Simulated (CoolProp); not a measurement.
R1123 at 298.15 K and 3.64 MPa is throttled through a valve to 0.387 MPa with no heat exchange. Each further row changes one setting.

The numbers come from the reference Helmholtz-energy equation of state, Akasaka 2020 in CoolProp.

```json
[
 {"case": "as stated", "temperature change (K)": "-56.0", "final phase": "(withheld)", "final density (kg/m³)": "42.0"},
 {"case": "outlet pressure 0.116 MPa", "temperature change (K)": "-83.6", "final phase": "(withheld)", "final density (kg/m³)": "(withheld)"},
 {"case": "outlet pressure 0.503 MPa", "temperature change (K)": "(withheld)", "final phase": "two-phase, vapour fraction 0.369", "final density (kg/m³)": "58.9"}
]
```

Problem. Some entries are withheld; supply them.

Solution. 
- as stated, final phase: two-phase, vapour fraction 0.405
- outlet pressure 0.116 MPa, final phase: two-phase, vapour fraction 0.529
- outlet pressure 0.116 MPa, final density (kg/m³): 10.5
- outlet pressure 0.503 MPa, temperature change (K): -48.8
